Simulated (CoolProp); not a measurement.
A single-stage vapour-compression cycle with the fluid: evaporating at 213.15 K (dew point), condensing at 239.15 K (bubble point), superheat 8 K, subcooling 5 K, compressor efficiency 0.7, no pressure losses. The same conditions are run with several fluids, on thermodynamics alone (safety and materials aside).

Values from CoolProp's reference Helmholtz-energy equation of state of each fluid (hydrogen sulfide: Lemmon 2006; R1123: Akasaka 2020; propylene: Lemmon 2013; R507A: Lemmon 2003; dimethyl ether: Wu 2011; carbonyl sulfide: Lemmon 2006). Blends and air are pseudo-pure fits.

```tsv
fluid	cooling COP	pressure ratio	discharge temperature (K)	refrigerating effect (kJ/kg)	volumetric capacity (kJ/m³)
hydrogen sulfide	5.08	3.18	323.7	512	997
R1123	5.25	3.19	275.8	?	1010
propylene	5.30	3.26	280.7	417	541
R507A	5.32	3.53	269.3	185	?
dimethyl ether	5.30	4.11	289.1	?	192
carbonyl sulfide	5.17	3.23	309.2	296	?
```

**Question.** Complete the blanks.

**Answer.** 
- R1123, refrigerating effect (kJ/kg): 203
- R507A, volumetric capacity (kJ/m³): 522
- dimethyl ether, refrigerating effect (kJ/kg): 467
- carbonyl sulfide, volumetric capacity (kJ/m³): 617
